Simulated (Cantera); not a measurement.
# Sublimation and decomposition of ceramics: SiC + Si + H2

Feed: 1 mol SiC, 0.068 mol Si, a varied amount of H2, at 3000 Pa.

These are equilibrium values from Cantera (NASA tables, ideal gas, pure condensed phases), not measurements of a reactor. Candidate condensed phases: C, C6H6, C7H8, C8H18, Si, SiC; 87 gas species. Mutual solubility and eutectic melting of coexisting phases are not modelled. Equilibrium is a limit: real reactors are often held back by kinetics, nucleation or transport.

Stable condensed phases:

```
T in K \ n(H2) in mol
         0.026 0.034 0.044 0.057 0.075 0.097  0.13  0.17  0.22  0.28
   2675      A     A     A     A     A     A     A     A     A     A
   2650      B     B     A     A     A     A     A     A     A     A
   2625      B     B     B     B     A     A     A     A     A     A
   2600      B     B     B     B     B     A     A     A     A     A
   2575      B     B     B     B     B     B     A     A     A     A
   2550      B     B     B     B     B     B     B     A     A     A
   2525      B     B     B     B     B     B     B     B     A     A
   2500      B     B     B     B     B     B     B     B     B     A
   2475      B     B     B     B     B     B     B     B     B     B
   2450      B     B     B     B     B     B     B     B     B     B
   2425      B     B     B     B     B     B     B     B     B     B
   2400      B     B     B     B     B     B     B     B     B     B
   2375      B     B     B     B     B     B     B     B     B     B
```

A: SiC; B: Si + SiC.
